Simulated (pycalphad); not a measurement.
All values are pycalphad results on the COST 507 light-alloy database (1999) (1 atm), not direct measurements. The database dates from 1999; later assessments differ in places, in temperatures and in the compounds included. Kinetics are ignored, which matters at the lower temperatures.

### Question
Which phases does Si-71 at.% Ti hold at 1872 °C, with what compositions and amounts?

### Answer
SI3TI5 with 62.8 at.% Ti and LIQUID with 74.9 at.% Ti. The lever rule gives (71 − 62.8)/(74.9 − 62.8) = 0.68 of LIQUID and 0.32 of SI3TI5.

### Question
Which phases does Si-2 at.% Ti hold at 367 °C, with what compositions and amounts?

### Answer
DIAMOND_A4 with <0.01 at.% Ti and SI2TI with 33.3 at.% Ti. The lever rule gives (2 − 0.0)/(33.3 − 0.0) = 0.06 of SI2TI and 0.94 of DIAMOND_A4.

### Question
Which phases does Si-47 at.% Ti hold at 1382 °C, with what compositions and amounts?

### Answer
SI2TI with 33.3 at.% Ti and SITI with 50.0 at.% Ti. The lever rule gives (47 − 33.3)/(50.0 − 33.3) = 0.82 of SITI and 0.18 of SI2TI.

### Question
Which phases does Si-38 at.% Ti hold at 542 °C, with what compositions and amounts?

### Answer
SI2TI with 33.3 at.% Ti and SITI with 50.0 at.% Ti. The lever rule gives (38 − 33.3)/(50.0 − 33.3) = 0.28 of SITI and 0.72 of SI2TI.

Database names, with the compositions (at.%) that they take in these runs: SI3TI5: Ti 60-64 Si 36-40; SITI: Si 50 Ti 50; SI2TI: Si 67 Ti 33. DIAMOND_A4 is diamond (Si).
